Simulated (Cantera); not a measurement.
Predominance diagram of Mg at 1475 K against the partial pressures of O2 and Cl2 (log10, bar). Source: NASA polynomial tables (part measured, part estimated), evaluated in Cantera. Candidates: Mg(l), MgCl2(l), MgO(s). Only these pure phases compete in this equilibrium. Not in the tables: oxide halides.

Q: Which phase is stable at these pairs, and which metal-bearing vapour leads over it? (-3.7, -1.9); (0, -3.8); (-26.1, -9.4); (-20.5, -7.6); (-1.9, -5.7); (0, -5.7); (-3.7, -7.6)

A: 
```csv
log p(O2),log p(Cl2),phase,chief vapour,log p (bar)
-3.7,-1.9,MgO(s),MgCl2,-0.9
0,-3.8,MgO(s),MgCl2,-4.7
-26.1,-9.4,MgCl2(l),MgCl2,-0.6
-20.5,-7.6,MgCl2(l),MgCl2,-0.6
-1.9,-5.7,MgO(s),MgCl2,-5.6
0,-5.7,MgO(s),MgCl2,-6.6
-3.7,-7.6,MgO(s),MgCl2,-6.6
```
